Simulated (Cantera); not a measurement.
Input (Python, Cantera) and output of one run.

```python
import numpy as np
import cantera as ct

gas_names = """
    C CF CF2 CF3 CF4 CH CHF3 CH2 CH2F2 CH3 CH3F CH4 C2 C2F2 C2F4 C2H C2HF C2H2,acetylene C2H2,vinylidene
    C2H3,vinyl C2H4 C2H5 C2H6 C3 C3H3,propargyl C3H4,allene C3H4,propyne C3H4,cyclo- C3H5,allyl
    C3H6,propylene C3H6,cyclo- C3H7,n-propyl C3H7,i-propyl C3H8 C4 C4H2 C4H4,1,3-cyclo- C4H6,butadiene
    C4H6,2-butyne C4H6,cyclo- C4H8,1-butene C4H8,cis2-buten C4H8,tr2-butene C4H8,isobutene C4H8,cyclo-
    C4H9,n-butyl C4H9,i-butyl C4H9,s-butyl C4H9,t-butyl C4H10,isobutane C4H10,n-butane C5 C5H6,1,3cyclo-
    C5H8,cyclo- C5H10,1-pentene C5H10,cyclo- C5H11,pentyl C5H11,t-pentyl C5H12,n-pentane C5H12,i-pentane
    CH3C(CH3)2CH3 C6H2 C6H5,phenyl C6H6 C6H10,cyclo- C6H12,1-hexene C6H12,cyclo- C6H13,n-hexyl
    C7H7,benzyl C7H8 C7H14,1-heptene C7H15,n-heptyl C7H16,n-heptane C8H8,styrene C8H10,ethylbenz
    C8H16,1-octene C8H17,n-octyl C8H18,isooctane C8H18,n-octane C9H19,n-nonyl C10H8,naphthale
    C10H21,n-decyl C12H9,o-bipheny C12H10,bipheny F F2 H HF H2 H2F2 H3F3 H4F4 H5F5 H6F6 H7F7 Si SiC SiC2
    SiC4H12 SiF SiF2 SiF3 SiF4 SiH SiHF3 SiH2 SiH2F2 SiH3 SiH3F SiH4 Si2 Si2C Si3
""".split()
cond_names = """
    C(gr) C6H6(L) C7H8(L) C8H18(L),n-octa Si(cr) Si(L) SiC(b)
""".split()


def load(file, names, dense=False):
    # The tables refer to 1 bar. Condensed volumes are neglected.
    table = {s.name: s for s in ct.Species.list_from_file(file)}
    out = []
    for n in names:
        d = dict(table[n].input_data)
        d["thermo"] = dict(d["thermo"], **{"reference-pressure": 1e5})
        if dense:
            d["equation-of-state"] = {"model": "constant-volume", "density": "1e6 g/cm^3"}
        out.append(ct.Species.from_dict(d))
    return out


gas = ct.Solution(thermo="ideal-gas", species=load("nasa_gas.yaml", gas_names))
cond = {s.name: ct.Solution(thermo="fixed-stoichiometry", species=[s], name=s.name)
        for s in load("nasa_condensed.yaml", cond_names, dense=True)}
atoms = {
    'SiF4': {'Si': 1, 'F': 4},
    'C2H4': {'C': 2, 'H': 4},
    'H2': {'H': 2},
}
top_T = {'C(gr)': 4500, 'SiC(b)': 3050}  # K; cautious upper limits of use, not melting points


def equilibrate(T, P, feed):
    n = {}
    for name, mol in feed.items():
        for a, k in atoms[name].items():
            n[a] = n.get(a, 0.0) + k * mol
    gas.TPX = T, P, n
    mass = sum(n.values()) * gas.mean_molecular_weight
    gas.equilibrate("TP")
    valid = [c for c in cond.values() if c.min_temp <= T <= top_T.get(c.name, c.max_temp)]
    mix = ct.Mixture([(gas, mass / gas.mean_molecular_weight)] + [(c, 0.0) for c in valid])
    mix.T, mix.P = T, P
    mix.equilibrate("TP", solver="vcs", rtol=1e-11, max_steps=5000)
    return mix


results = []
feed = {'SiF4': 1, 'C2H4': 0.019, 'H2': 9}  # mol
T = 1450  # K
for P in [100, 400, 1600, 6300, 25000, 100000]:
    mix = equilibrate(T, P, feed)
    results.append((T, P, feed, dict(zip(mix.species_names, mix.species_moles))))
    x = sorted(zip(gas.X, gas.species_names), reverse=True)
    print(f"T = {T:g} K  P = {P:g} Pa  gas = {mix.phase_moles(0):.4g} mol")
    print("   x: " + "  ".join(f"{s} {v:.3e}" for v, s in x if v > 1e-06))
    print("   condensed (mol): " + ("  ".join(f"{mix.phase(i).name} {mix.phase_moles(i):.4g}"
          for i in range(1, mix.n_phases) if mix.phase_moles(i) > 1e-12) or "none"))
```

It prints:

```
T = 1450 K  P = 100 Pa  gas = 10.15 mol
   x: H2 8.768e-01  SiF4 7.954e-02  HF 2.619e-02  SiF3 1.458e-02  SiF2 1.665e-03  SiHF3 9.012e-04  H 2.800e-04  SiH2F2 4.702e-06  C2H2,acetylene 4.275e-06  CH4 2.539e-06
   condensed (mol): C(gr) 0.01919  SiC(b) 0.0187
T = 1450 K  P = 400 Pa  gas = 10.11 mol
   x: H2 8.833e-01  SiF4 8.461e-02  HF 1.888e-02  SiF3 1.080e-02  SiHF3 1.340e-03  SiF2 8.587e-04  H 1.405e-04  CH4 1.031e-05  SiH2F2 9.771e-06  C2H2,acetylene 4.307e-06
   condensed (mol): C(gr) 0.02516  SiC(b) 0.01265
T = 1450 K  P = 1600 Pa  gas = 10.09 mol
   x: H2 8.879e-01  SiF4 8.813e-02  HF 1.352e-02  SiF3 7.873e-03  SiHF3 1.959e-03  SiF2 4.382e-04  H 7.045e-05  CH4 4.165e-05  SiH2F2 2.005e-05  C2H2,acetylene 4.329e-06
   condensed (mol): C(gr) 0.0305  SiC(b) 0.006993
T = 1450 K  P = 6300 Pa  gas = 10.07 mol
   x: H2 8.910e-01  SiF4 9.038e-02  HF 9.676e-03  SiF3 5.695e-03  SiHF3 2.817e-03  SiF2 2.236e-04  CH4 1.651e-04  SiH2F2 4.042e-05  H 3.557e-05  C2H2,acetylene 4.344e-06
   condensed (mol): C(gr) 0.03465  SiC(b) 0.001598
T = 1450 K  P = 25000 Pa  gas = 10.05 mol
   x: H2 8.922e-01  SiF4 9.201e-02  HF 7.642e-03  SiF3 3.688e-03  SiHF3 3.636e-03  CH4 6.571e-04  SiF2 9.210e-05  SiH2F2 6.616e-05  H 1.787e-05  C2H2,acetylene 4.350e-06
   condensed (mol): C(gr) 0.0313
T = 1450 K  P = 100000 Pa  gas = 10.02 mol
   x: H2 8.910e-01  SiF4 9.326e-02  HF 6.633e-03  SiHF3 4.240e-03  CH4 2.621e-03  SiF3 2.152e-03  SiH2F2 8.876e-05  SiF2 3.093e-05  H 8.927e-06  C2H2,acetylene 4.344e-06  C2H4 1.850e-06
   condensed (mol): C(gr) 0.0116
```

Cantera equilibrium calculation (NASA polynomials, part measured and part estimated; ideal gas, pure solids and liquids). The tables' values for SiF3, SiF2 are old estimates; treat these amounts as uncertain.
